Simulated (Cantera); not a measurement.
Cantera with NASA thermochemical tables; ideal gases at 1 bar, condensed phases pure. Values are per mole of reaction as written; species without (g) are pure solids or liquids, kept so even where they would boil at 1 bar. NbO: taken at fixed stoichiometry.

Between 1623 and 2523 K, where is each reaction favourable under standard conditions?
- 3 H2O(g) + 2 NbO = 6 H(g) + Nb2O5
- 2 NH3(g) + 8 NbO = 3 H2O2(g) + 8 Nb + 2 NO(g)


- 3 H2O(g) + 2 NbO = 6 H(g) + Nb2O5: ΔG° is 591 kJ at 1623 K and 294 kJ at 2523 K; it stays positive (K < 1). ΔH° is 1070 kJ and ΔS° 308 J/K at 2523 K.
- 2 NH3(g) + 8 NbO = 3 H2O2(g) + 8 Nb + 2 NO(g): ΔG° is 2194 kJ at 1623 K and 1767 kJ at 2523 K; it stays positive (K < 1). ΔH° is 2426 kJ and ΔS° 261 J/K at 2523 K.
